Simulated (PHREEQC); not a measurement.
## Alkaline etch or developer

A solution holds 0.002 mol/kgw LiOH, 3.1e-05 mol/kgw K2SiO3 and 0.21 mol/kgw (CH3)4NCl, at 8.3 °C. Closed to the air; pH follows from the charge balance.

Equilibrium calculation in PHREEQC: ion-association model, phreeqc.dat.

Question: Give the saturation index SI = log(IAP/K) of Sylvite (KCl), Chalcedony (SiO2), SiO2(a) (SiO2), Quartz (SiO2), before anything precipitates. Which could form?

Answer: Sylvite -5.99; Chalcedony -2.55; SiO2(a) -3.45; Quartz -2.07. All of them are undersaturated. (pH 11.76.)

(CH3)4N+ isn't in the database: it is added as a free cation with an ion size of 4 Å. At this temperature some constants are extrapolated from 25 °C, and those without enthalpy data are left unchanged.
